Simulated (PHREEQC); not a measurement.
0.1 g of hydrous ferric oxide (600 m²/g; 0.2 weak and 0.005 strong sites per Fe, Dzombak-Morel constants, diffuse double layer) in 1 kg of water with 0.1 mol/kgw of an inert sodium salt and 1.5e-06 mol/kgw CdCl2, at 25 °C; the pH is set by adding NaOH or the inert anion's acid. Oxygen is held at 0.21 atm. No CO2 enters from the air. Precipitation was switched off in this run.

The numbers come from PHREEQC with the ion-association model, wateq4f.dat.

```
pH   Cd sorbed (%)  surface charge σ (C/m²)  surface potential ψ (mV)
---  -------------  -----------------------  ------------------------
4              0.0                    0.321                       147
4.5            0.0                    0.272                       138
5       (withheld)                    0.215                       126
5.5            1.4                    0.159                       111
6       (withheld)               (withheld)                        93
6.5           41.3               (withheld)                        74
7             82.5                    0.045                        53
7.5     (withheld)                    0.023                        30
8             99.6               (withheld)                         6
8.5          100.0                   -0.013                (withheld)
9            100.0                   -0.034                       -42
9.5          100.0                   -0.059                       -64
10           100.0                   -0.093                       -85
```

Task: Fill in the missing entries.

Result: 
- 5, Cd sorbed (%): 0.2
- 6, Cd sorbed (%): 9.4
- 6, surface charge σ (C/m²): 0.111
- 6.5, surface charge σ (C/m²): 0.074
- 7.5, Cd sorbed (%): 97.2
- 8, surface charge σ (C/m²): 0.004
- 8.5, surface potential ψ (mV): -18
